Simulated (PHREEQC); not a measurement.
PHREEQC input (ion-association model, phreeqc.dat):

```
SOLUTION 1
  temp 25
  pressure 100
  units mol/kgw
  pH 7 charge
  Cl 1.1
  Ca 0.55
  S(6) 0.0061
  Na 0.0122
  Si 1.5e-05
END
```

Output:

```
Initial solution 1.

-----------------------------Solution composition------------------------------

	Elements           Molality       Moles

	Ca                5.500e-01   5.500e-01
	Cl                1.100e+00   1.100e+00
	Na                1.220e-02   1.220e-02
	S(6)              6.100e-03   6.100e-03
	Si                1.500e-05   1.500e-05

----------------------------Description of solution----------------------------

                                       pH  =   6.721      Charge balance
                                       pe  =   4.000
    Specific Conductance (µS/cm,  25°C)  = 68248
                        Density (g/cm³)  =   1.05004
                               Volume (L)  =   1.01131
                        Activity of water  =   0.972
                 Ionic strength (mol/kgw)  =   1.652e+00
                       Mass of water (kg)  =   1.000e+00
                 Total alkalinity (eq/kg)  =   2.670e-17
                       Temperature (°C)  =  25.00
                           Pressure (atm)  = 100.00
                  Electrical balance (eq)  =  -1.477e-14
 Percent error, 100*(Cat-|An|)/(Cat+|An|)  =  -0.00
                               Iterations  =   6
                                  Total H  = 1.110125e+02
                                  Total O  = 5.553068e+01

----------------------------Distribution of species----------------------------

                                               Log       Log       Log    mole V
   Species          Molality    Activity  Molality  Activity     Gamma  cm³/mol

   H+              2.597e-07   1.899e-07    -6.586    -6.721    -0.136      0.00
   OH-             1.025e-07   5.588e-08    -6.989    -7.253    -0.263     -0.79
   H2O             5.551e+01   9.717e-01     1.744    -0.012     0.000     17.99
Ca            5.500e-01
   Ca+2            5.458e-01   1.482e-01    -0.263    -0.829    -0.566    -15.43
   CaSO4           4.183e-03   6.118e-03    -2.379    -2.213     0.165      7.79
   CaOH+           1.375e-07   1.271e-07    -6.862    -6.896    -0.034     (0)
   CaHSO4+         8.522e-09   7.881e-09    -8.069    -8.103    -0.034     (0)
Cl            1.100e+00
   Cl-             1.100e+00   6.484e-01     0.041    -0.188    -0.230     19.21
H(0)          3.110e-25
   H2              1.555e-25   2.274e-25   -24.808   -24.643     0.165     28.56
Na            1.220e-02
   Na+             1.218e-02   9.584e-03    -1.914    -2.018    -0.104      0.31
   NaSO4-          1.751e-05   1.108e-05    -4.757    -4.956    -0.199     25.19
   NaOH            3.654e-20   5.345e-20   -19.437   -19.272     0.165     (0)
O(0)          0.000e+00
   O2              0.000e+00   0.000e+00   -43.374   -43.209     0.165     30.26
S(6)          6.100e-03
   CaSO4           4.183e-03   6.118e-03    -2.379    -2.213     0.165      7.79
   SO4-2           1.900e-03   2.365e-04    -2.721    -3.626    -0.905     18.68
   NaSO4-          1.751e-05   1.108e-05    -4.757    -4.956    -0.199     25.19
   CaHSO4+         8.522e-09   7.881e-09    -8.069    -8.103    -0.034     (0)
   HSO4-           4.313e-09   3.988e-09    -8.365    -8.399    -0.034     41.07
Si            1.500e-05
   H4SiO4          1.497e-05   2.189e-05    -4.825    -4.660     0.165     52.21
   H3SiO4-         3.260e-08   1.864e-08    -7.487    -7.729    -0.243     29.39
   H2SiO4-2        4.698e-14   7.521e-15   -13.328   -14.124    -0.796     (0)

------------------------------Saturation indices-------------------------------

  Phase               SI** log IAP   log K(298 K, 100 atm)

  Chalcedony       -1.10     -4.63   -3.54  SiO2
  Gypsum            0.04     -4.48   -4.52  CaSO4:2H2O
  H2(g)           -21.49    -24.64   -3.15  H2
  H2O(g)           -1.48     -0.01    1.47  H2O
  Halite           -3.79     -2.21    1.58  NaCl
  O2(g)           -40.26    -43.21   -2.95  O2
  Quartz           -0.67     -4.63   -3.97  SiO2
  SiO2(a)          -1.89     -4.63   -2.74  SiO2

**For a gas, SI = log10(fugacity). Fugacity = pressure * phi / 1 atm.
  For ideal gases, phi = 1.
```

This is a speciation only: nothing precipitates in the calculation. Caution: at this ionic strength the ion-association model is outside its range; a Pitzer model would be the better tool where its parameters exist. Species that the database lacks are ignored. Under pressure, the constants of complexes without a molar volume in the database are unreliable. Rows of some solids may be left out of the saturation table. The pe isn't typed and stays at its default of 4, so the indices of metals, sulfur and redox gases mean little. Solids without a molar volume get a wrong pressure term in the table.
